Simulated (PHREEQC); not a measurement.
## Alkaline etch or developer

Make-up at 60 °C: 0.0013 mol NH3 and 0.00053 mol H4SiO4 per kg of water. Closed to the air; pH follows from the charge balance.

All values are PHREEQC results (ion-association model, phreeqc.dat), not measurements.

### Question
Give the saturation index SI = log(IAP/K) of Chalcedony (SiO2), SiO2(a) (SiO2), Quartz (SiO2), before anything precipitates. Which could form?

### Answer
Chalcedony -0.22; SiO2(a) -0.96; Quartz +0.11. Supersaturated: Quartz. (pH 8.96.)

Away from 25 °C the constants follow the database's enthalpies or fits; those with neither stay at their 25 °C values.
